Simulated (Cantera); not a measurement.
An isothermal, constant-pressure homogeneous reactor starts with 76.9 % CH₄, 23.1 % H₂O, at 2000 K and 250000 Pa.

Computed with Cantera and GRI-Mech 3.0 (53 species, 325 reactions). GRI-Mech 3.0 stops at C3 and has no aromatics, soot or wall deposition, so with more carbon than oxygen in the feed, carbon stays in small species such as C2H2 where larger ones or solid carbon would form.

x: mole fraction; the columns are a selection and need not sum to one.

```csv
t (s),x CH₄,x H₂O,x CH₂,x CH₂O,x CO,x H₂O₂
2.00e-6,0.756,0.230,3.84e-6,3.58e-6,3.23e-7,7.20e-12
1.12e-5,0.646,0.220,1.71e-5,6.43e-5,0.000150,4.15e-11
6.32e-5,…,…,…,…,…,2.36e-11
0.000356,0.0964,0.136,4.00e-6,5.41e-6,0.00652,1.45e-11
0.00200,0.0277,0.101,1.94e-6,1.22e-6,0.0277,8.48e-12
0.0112,…,…,…,…,…,1.07e-12
0.0632,0.00897,0.000758,3.36e-7,8.97e-8,0.116,<1e-12
0.356,0.00877,1.65e-6,3.24e-7,8.80e-8,0.117,<1e-12
2.00,0.00877,1.65e-6,3.24e-7,8.80e-8,0.117,<1e-12
```

Task: Some entries are withheld; supply them.

Result: 
- 6.32e-5, x CH₄: 0.304
- 6.32e-5, x H₂O: 0.172
- 6.32e-5, x CH₂: 8.85e-6
- 6.32e-5, x CH₂O: 2.37e-5
- 6.32e-5, x CO: 0.00154
- 0.0112, x CH₄: 0.0155
- 0.0112, x H₂O: 0.0375
- 0.0112, x CH₂: 8.73e-7
- 0.0112, x CH₂O: 2.80e-7
- 0.0112, x CO: 0.0823
